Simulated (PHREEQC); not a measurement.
**Spent oxide etchant: an equilibrium model**

A solution holds 0.046 mol HF, 0.00044 mol (NH4)2SiF6, 0.025 mol H3AsO4 and 0.3 mol HCl per kg of water, at 20 °C. Closed to the air; pH follows from the charge balance.

All values are PHREEQC results (ion-association model, wateq4f.dat), not measurements.

Task: Give the saturation index SI = log(IAP/K) of Quartz (SiO2), SiO2(a) (SiO2), before anything precipitates. Which could form?

Result: Quartz -4.28; SiO2(a) -5.59. All of them are undersaturated. (pH 0.63.)

wateq4f.dat counts part of the HF as a dimer, H2F2, which phreeqc.dat doesn't know; its constant is uncertain. SiF6-2 is the database's only silicon fluoride.
